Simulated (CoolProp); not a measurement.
The fluid at 460.44 K and 1.47 MPa is throttled through a valve to 0.465 MPa with no heat exchange. The same conditions are run with several fluids, on thermodynamics alone (safety and materials aside).

Model: reference Helmholtz-energy equation of state of each fluid (R410A: Lemmon 2003; R141b: Lemmon 2006; isopentane: Lemmon 2006; neopentane: Lemmon 2006; R115: Lemmon 2016), in CoolProp. Blends and air are pseudo-pure fits.

Rank R410A, R141b, isopentane, neopentane, R115 by temperature change (K), highest first.

R115 (-4.6), R410A (-5.2), neopentane (-7.3), isopentane (-9.1), R141b (-11.9)

| fluid | final density (kg/m³) |
|---|---|
| R410A | 9.03 |
| R141b | 15.3 |
| isopentane | 9.43 |
| neopentane | 9.31 |
| R115 | 19.3 |
